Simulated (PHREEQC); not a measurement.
H3BO3 is added in steps, without added water, to 1 kg of water holding 0.66 mol MgCl2 and 0.037 mol NaHCO3, at 25 °C. CO2 from the air is kept out. Solids allowed: Bischofite, Brucite, Halite, Nesquehonite, Nahcolite, Natron, Trona, Borax, Boric_acid,s, NaBO2:4H2O, NaB5O8:5H2O, Teepleite, MgCl2_4H2O. Others were left out.

Base run: PHREEQC, Pitzer model, pitzer.dat. Each further column changes one thing. The table gives pH.

```json
[
 {"H3BO3 added (mol)": "0", "base": "7.01", "MgCl2 from 0.66 to 0.066 mol/kgw": "7.64", "MgCl2 from 0.66 to 0.33 mol/kgw": "7.27", "no solid may form": "7.01"},
 {"H3BO3 added (mol)": "0.5", "base": "5.81", "MgCl2 from 0.66 to 0.066 mol/kgw": "6.29", "MgCl2 from 0.66 to 0.33 mol/kgw": "6.02", "no solid may form": "5.81"},
 {"H3BO3 added (mol)": "0.8333", "base": "5.30", "MgCl2 from 0.66 to 0.066 mol/kgw": "5.80", "MgCl2 from 0.66 to 0.33 mol/kgw": "5.53", "no solid may form": "___"},
 {"H3BO3 added (mol)": "1.333", "base": "5.30", "MgCl2 from 0.66 to 0.066 mol/kgw": "5.57", "MgCl2 from 0.66 to 0.33 mol/kgw": "5.40", "no solid may form": "___"},
 {"H3BO3 added (mol)": "1.833", "base": "5.30", "MgCl2 from 0.66 to 0.066 mol/kgw": "5.57", "MgCl2 from 0.66 to 0.33 mol/kgw": "5.40", "no solid may form": "___"},
 {"H3BO3 added (mol)": "2.167", "base": "5.30", "MgCl2 from 0.66 to 0.066 mol/kgw": "5.57", "MgCl2 from 0.66 to 0.33 mol/kgw": "5.40", "no solid may form": "___"},
 {"H3BO3 added (mol)": "2.667", "base": "5.30", "MgCl2 from 0.66 to 0.066 mol/kgw": "5.57", "MgCl2 from 0.66 to 0.33 mol/kgw": "5.40", "no solid may form": "3.36"},
 {"H3BO3 added (mol)": "3.167", "base": "5.30", "MgCl2 from 0.66 to 0.066 mol/kgw": "5.57", "MgCl2 from 0.66 to 0.33 mol/kgw": "5.40", "no solid may form": "3.00"},
 {"H3BO3 added (mol)": "3.5", "base": "5.30", "MgCl2 from 0.66 to 0.066 mol/kgw": "5.57", "MgCl2 from 0.66 to 0.33 mol/kgw": "5.40", "no solid may form": "___"},
 {"H3BO3 added (mol)": "4", "base": "5.30", "MgCl2 from 0.66 to 0.066 mol/kgw": "5.57", "MgCl2 from 0.66 to 0.33 mol/kgw": "5.40", "no solid may form": "2.47"}
]
```

Q: Some entries are withheld; supply them.

A: 
- 0.8333, no solid may form: 5.29
- 1.333, no solid may form: 4.63
- 1.833, no solid may form: 4.09
- 2.167, no solid may form: 3.77
- 3.5, no solid may form: 2.78

In brines, pH and single-ion activities rest on the MacInnes convention.  In at least one series the solution becomes supersaturated in solids that the run did not let form, among them Boric_acid,s.
